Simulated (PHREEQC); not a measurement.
A solution holds 5.9 mmol/kgw HNO3, 0.0083 mmol/kgw H4SiO4 and 3.6 mmol/kgw KH2PO4, at 25 °C. Closed to the air; pH follows from the charge balance.

All values are PHREEQC results (ion-association model, phreeqc.dat), not measurements.

**Question.** Give the saturation index SI = log(IAP/K) of Quartz (SiO2), SiO2(a) (SiO2), Chalcedony (SiO2), before anything precipitates. Which could form?

**Answer.** Quartz -1.10; SiO2(a) -2.37; Chalcedony -1.53. All of them are undersaturated. (pH 2.37.)

A positive SI says that a solid can form, not how fast.
